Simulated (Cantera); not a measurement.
Cantera with NASA thermochemical tables; ideal gases at 1 bar, condensed phases pure. Values are per mole of reaction as written; species without (g) are pure solids or liquids, kept so even where they would boil at 1 bar.

Problem. Between 450 and 800 K, where is each reaction favourable under standard conditions?
- 2 NH3(g) + 6 Li(g) → 2 Li3N + 3 H2(g)

Solution. 
- 2 NH3(g) + 6 Li(g) → 2 Li3N + 3 H2(g): ΔG° is -879 kJ at 450 K and -651 kJ at 800 K; it stays negative (K > 1). ΔH° is -1154 kJ and ΔS° -629 J/K at 800 K.
